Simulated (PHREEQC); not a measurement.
Part of a PHREEQC output (Pitzer model, pitzer.dat) (species under 1e-09 mol/kgw left out):

```
Initial solution 1.

-----------------------------Solution composition------------------------------

	Elements           Molality       Moles

	C(4)              2.200e-02   2.200e-02
	K                 5.800e-04   5.800e-04
	S(6)              5.690e-03   5.690e-03

----------------------------Description of solution----------------------------

                                       pH  =   2.107      Charge balance
                                       pe  =   4.000
    Specific Conductance (µS/cm,  25°C)  = 3505
                        Density (g/cm³)  =   0.99770
                               Volume (L)  =   1.00386
                        Activity of water  =   0.999
                 Ionic strength (mol/kgw)  =   1.321e-02
                       Mass of water (kg)  =   1.000e+00
                 Total alkalinity (eq/kg)  =  -1.080e-02
                       Total CO2 (mol/kg)  =   2.200e-02
                       Temperature (°C)  =  25.00
                  Electrical balance (eq)  =   3.801e-14
 Percent error, 100*(Cat-|An|)/(Cat+|An|)  =   0.00
                               Iterations  =  15
                         Gamma iterations  =   3
                      Osmotic coefficient  =   0.97258
                         Density of water  =   0.99704
                                  Total H  = 1.110232e+02
                                  Total O  = 5.557298e+01

----------------------------Distribution of species----------------------------

                                                    MacInnes  MacInnes
                                MacInnes       Log       Log       Log    mole V
   Species          Molality    Activity  Molality  Activity     Gamma  cm³/mol

   H+              8.868e-03   7.820e-03    -2.052    -2.107    -0.055      0.00
   H2O             5.551e+01   9.993e-01     1.744    -0.000     0.000     18.07
C(4)          2.200e-02
   CO2             2.200e-02   2.200e-02    -1.658    -1.658     0.000     34.43
   HCO3-           1.452e-06   1.281e-06    -5.838    -5.893    -0.054     24.85
K             5.800e-04
   K+              5.800e-04   5.141e-04    -3.237    -3.289    -0.052      9.08
S(6)          5.690e-03
   SO4-2           3.757e-03   2.316e-03    -2.425    -2.635    -0.210     14.79
   HSO4-           1.933e-03   1.726e-03    -2.714    -2.763    -0.049     40.35

------------------------------Saturation indices-------------------------------

  Phase               SI** log IAP   log K(298 K,   1 atm)

  Arcanite         -7.33     -9.21   -1.88  K2SO4
  CO2(g)           -0.19     -1.66   -1.47  CO2
  H2O(g)           -1.50     -0.00    1.50  H2O
  Kalicinite       -9.58    -19.52   -9.94  KHCO3
  Misenite        -46.59    -57.40  -10.81  K8H6(SO4)7

**For a gas, SI = log10(fugacity). Fugacity = pressure * phi / 1 atm.
  For ideal gases, phi = 1.
```

Question: What share of the S does its main species hold, and what mean charge does dissolved S carry?

Answer: SO4-2 holds 66 % of the S; over all its species the charge per S is -1.66.

No solid was allowed to form. Complexes and solids missing from the database can't appear. Rows of some solids may be left out of the saturation table. The pe isn't typed and stays at its default of 4, so the indices of metals, sulfur and redox gases mean little.
